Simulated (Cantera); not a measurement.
Premixed flame

A freely propagating, adiabatic, planar premixed flame of 9.47 % C2H6, 22.1 % O2, 68.5 % N2, equivalence ratio 1.5, unburnt at 673 K and 1.00 atm; multicomponent+Soret transport, grid criteria slope 0.08 and curve 0.16, no radiation.

Detailed kinetics in Cantera: GRI-Mech 3.0 (53 species, 325 reactions). Burning velocities carry a grid error of a few per cent, more on coarse grids.

```
z (mm)   T (K)  u (m/s)   x C2H6      x O2     x CH3     x H2O     x H2    x C2H
-------  -----  -------  -------  --------  --------  --------  -------  -------
-0.906     673     1.47   0.0945     0.220     <1e-8   4.74e-5  0.00260    <1e-8
-0.604     675     1.48   0.0941     0.219     <1e-8  0.000469  0.00707    <1e-8
-0.453     684     1.51   0.0935     0.217   7.34e-8   0.00208   0.0126    <1e-8
-0.302     756     1.69   0.0903     0.207   2.87e-6    0.0112   0.0238    <1e-8
-0.151    1175     2.76   0.0598     0.156  0.000807    0.0558   0.0469    <1e-8
-0.0755   1580     3.87   0.0219     0.103   0.00491    0.0984   0.0621  3.96e-7
0         1947     4.94  0.00135    0.0502   0.00553     0.138   0.0707  9.22e-6
0.0755    2153     5.52  1.17e-5    0.0197   0.00208     0.159   0.0711  1.76e-5
0.151     2236     5.74  2.20e-7   0.00733  0.000670     0.166   0.0707  1.00e-5
0.302     2280     5.84    <1e-8   0.00132   6.97e-5     0.166   0.0718  1.53e-6
0.604     2295     5.86    <1e-8  0.000401   1.69e-6     0.164   0.0736  4.33e-8
1.21      2309     5.89    <1e-8  0.000298     <1e-8     0.165   0.0743    <1e-8
2.42      2327     5.93    <1e-8  0.000208     <1e-8     0.166   0.0746    <1e-8
```
x: mole fraction of selected species; z is measured from the peak of heat release.

| Item | Result |
|---|---|
| laminar burning velocity | 147 cm/s |
| thermal thickness | 0.302 mm |
| peak x(CH3) | 0.00657 |
| peak x(H2) | 0.0754 |
| peak x(C2H) | 1.78e-5 |
| grid points | 149 |
